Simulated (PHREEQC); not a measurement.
Dissolve 0.13 mmol/kgw BaCl2, 0.55 mmol/kgw Na2SO4 and 1.7 mmol/kgw MgSO4 at 65 °C. Closed to the air; pH follows from the charge balance.

All values are PHREEQC results (Pitzer model, pitzer.dat), not measurements.

```
Quantity                        Value
--------------------  ---------------
ionic strength        0.00884 mol/kgw
specific conductance       1140 µS/cm
osmotic coefficient             0.868
```

| species | molality | activity | log γ |
|---|---|---|---|
| SO4-2 | 0.00225 | 0.00137 | -0.216 |
| Mg+2 | 0.00170 | 0.00101 | -0.225 |
| Na+ | 0.00110 | 0.000990 | -0.046 |
| Cl- | 0.000260 | 0.000234 | -0.046 |
| Ba+2 | 0.000130 | 8.45e-5 | -0.187 |
| OH- | 4.19e-7 | 3.75e-7 | -0.049 |
| H+ | 3.75e-7 | 3.36e-7 | -0.048 |
| HSO4- | 1.58e-7 | 1.42e-7 | -0.046 |
| MgOH+ | 1.14e-7 | 1.02e-7 | -0.048 |

This is a speciation only: nothing precipitates in the calculation. Saturation is exceeded, for instance for Barite; the values hold only as long as no solid forms. Complexes and solids missing from the database can't appear. Constants without temperature data keep their 25 °C values here.
